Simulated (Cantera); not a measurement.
Cantera with NASA thermochemical tables; ideal gases at 1 bar, condensed phases pure. Values are per mole of reaction as written; species without (g) are pure solids or liquids, kept so even where they would boil at 1 bar.

6 NiS = S2(g) + 2 Ni3S2

```json
[
 {"T (K)": "700", "ΔH° (kJ)": "178.9", "ΔS° (J/K)": "107.0", "ΔG° (kJ)": "104.0", "log10 K": "-7.76", "condensed phases": "NiS(s), Ni3S2(s)"},
 {"T (K)": "800", "ΔH° (kJ)": "178.6", "ΔS° (J/K)": "106.5", "ΔG° (kJ)": "93.3", "log10 K": "-6.09", "condensed phases": "NiS(s), Ni3S2(s)"},
 {"T (K)": "900", "ΔH° (kJ)": "295.0", "ΔS° (J/K)": "246.8", "ΔG° (kJ)": "72.9", "log10 K": "-4.23", "condensed phases": "NiS(s), Ni3S2(s)"},
 {"T (K)": "1000", "ΔH° (kJ)": "299.5", "ΔS° (J/K)": "251.5", "ΔG° (kJ)": "48.0", "log10 K": "-2.51", "condensed phases": "NiS(s), Ni3S2(s)"},
 {"T (K)": "1100", "ΔH° (kJ)": "342.0", "ΔS° (J/K)": "291.6", "ΔG° (kJ)": "21.3", "log10 K": "-1.01", "condensed phases": "NiS(s), Ni3S2(l)"},
 {"T (K)": "1200", "ΔH° (kJ)": "(withheld)", "ΔS° (J/K)": "(withheld)", "ΔG° (kJ)": "(withheld)", "log10 K": "(withheld)", "condensed phases": "NiS(s), Ni3S2(l)"},
 {"T (K)": "1300", "ΔH° (kJ)": "161.2", "ΔS° (J/K)": "147.0", "ΔG° (kJ)": "-29.9", "log10 K": "1.20", "condensed phases": "NiS(l), Ni3S2(l)"},
 {"T (K)": "1400", "ΔH° (kJ)": "157.4", "ΔS° (J/K)": "144.2", "ΔG° (kJ)": "-44.4", "log10 K": "1.66", "condensed phases": "NiS(l), Ni3S2(l)"},
 {"T (K)": "1500", "ΔH° (kJ)": "(withheld)", "ΔS° (J/K)": "(withheld)", "ΔG° (kJ)": "(withheld)", "log10 K": "(withheld)", "condensed phases": "NiS(l), Ni3S2(l)"},
 {"T (K)": "1600", "ΔH° (kJ)": "149.7", "ΔS° (J/K)": "139.0", "ΔG° (kJ)": "-72.8", "log10 K": "2.38", "condensed phases": "NiS(l), Ni3S2(l)"}
]
```

Fill in the missing entries.


- 1200, ΔH° (kJ): 343.7
- 1200, ΔS° (J/K): 293.1
- 1200, ΔG° (kJ): -8.0
- 1200, log10 K: 0.35
- 1500, ΔH° (kJ): 153.5
- 1500, ΔS° (J/K): 141.5
- 1500, ΔG° (kJ): -58.7
- 1500, log10 K: 2.05
